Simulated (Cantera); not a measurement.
A freely propagating, adiabatic, planar premixed flame of C2H4 : O2 : N2 = 1 : 4.41 : 18.5 (molar parts), unburnt at 300 K and 1.28 atm; mixture-averaged transport, grid criteria slope 0.08 and curve 0.16, no radiation.

Model: GRI-Mech 3.0 (53 species, 325 reactions), integrated in Cantera. GRI-Mech 3.0 was tuned for natural gas; its chemistry of ethylene as a main component is partial and can be far from experiment. Burning velocities carry a grid error of a few per cent, more on coarse grids.

How do the results move with these cheaper or finer settings: unity-Lewis-number transport; multicomponent transport; multicomponent+Soret transport; grid criteria slope 0.5, curve 1; grid criteria slope 0.25, curve 0.5; grid criteria slope 0.03, curve 0.06?


| setting | laminar burning velocity | thermal thickness | peak x(H) | peak x(CH4) | grid points |
|---|---|---|---|---|---|
| as above | 33.1 cm/s | 0.345 mm | 0.00199 | 0.000514 | 134 |
| unity-Lewis-number transport | 28.7 cm/s | 0.357 mm | 0.00238 | 0.000349 | 137 |
| multicomponent transport | 33.4 cm/s | 0.348 mm | 0.00200 | 0.000517 | 134 |
| multicomponent+Soret transport | 33.0 cm/s | 0.350 mm | 0.00200 | 0.000492 | 136 |
| grid criteria slope 0.5, curve 1 | 36.4 cm/s | 0.382 mm | 0.00213 | 0.000535 | 34 |
| grid criteria slope 0.25, curve 0.5 | 34.5 cm/s | 0.353 mm | 0.00208 | 0.000523 | 57 |
| grid criteria slope 0.03, curve 0.06 | 32.4 cm/s | 0.342 mm | 0.00193 | 0.000507 | 351 |
The base run took roughly 5 core-seconds.
Unity Lewis numbers drop preferential diffusion, which matters most where H2 and H carry the flame; Soret adds thermal diffusion.
